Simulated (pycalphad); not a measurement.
Source of the numbers: pycalphad with the COST 507 light-alloy database (1999); pressure 1 atm. The data set is of 1999 and partly superseded. The system is extrapolated from its subsystems; higher-order compounds may be missing. Amounts are mole fractions of atoms. Kinetics are ignored, which matters at the lower temperatures.

**Question.** Give the equilibrium state of Mg-9.456Mn-6.936Si (wt.%) at 1200 K.

**Answer.** liquid, fraction 0.944, with 2.2 Mn, 5.1 Si wt.%; MN5SI3, fraction 0.056, with 76.5 Mn, 23.5 Si wt.%.

**Question.** Give the equilibrium state of Mg-9.456Mn-6.936Si (wt.%) at 500 K.

**Answer.** hcp, fraction 0.817, with 0.01 Mn, <0.01 Si wt.%; MG2SI, fraction 0.112, with no Mn, 36.6 Si wt.%; MN5SI3, fraction 0.071, with 76.5 Mn, 23.5 Si wt.%.

Database names, with the compositions (at.%) that they take in these runs: MN5SI3: Mn 62 Si 38; MG2SI: Mg 67 Si 33. An entry "none" or "no" means that the model of the phase leaves that element out.
